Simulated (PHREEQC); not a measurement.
3.5 g of hydrous ferric oxide (600 m²/g; 0.2 weak and 0.005 strong sites per Fe, Dzombak-Morel constants, diffuse double layer) in 1 kg of water with 0.3 mol/kgw of an inert sodium salt and 0.012 mmol/kgw NaAsO2, at 25 °C; the pH is set by adding NaOH or the inert anion's acid. The system is closed to oxygen. No CO2 enters from the air. Nothing may precipitate in this run.

Base run: PHREEQC, ion-association model, wateq4f.dat. Each further column changes one thing. The table gives surface charge σ (C/m²).

```csv
pH,base,background salt from 0.3 to 0.03 mol/kgw,oxide from 3.5 to 18 g/kgw,0.0043 mol/kgw NaH2PO4 added
3,0.367,0.351,0.368,0.166
3.5,0.362,0.323,0.363,0.154
4,0.349,0.275,0.350,0.133
4.5,0.318,0.216,0.320,0.104
5,0.269,0.160,0.271,0.073
5.5,0.211,0.112,0.212,0.044
6,0.154,0.075,0.155,0.018
6.5,0.106,0.048,0.106,-0.007
7,0.066,0.028,0.067,-0.031
7.5,0.034,0.014,0.034,-0.055
8,0.006,0.002,0.006,-0.079
8.5,-0.021,-0.008,-0.021,-0.103
9,-0.051,-0.021,-0.051,-0.125
```

The oxide is taken as insoluble; below pH 4 it would dissolve. H3PO4, which wateq4f.dat lacks, is added to it with the constant of phreeqc.dat.
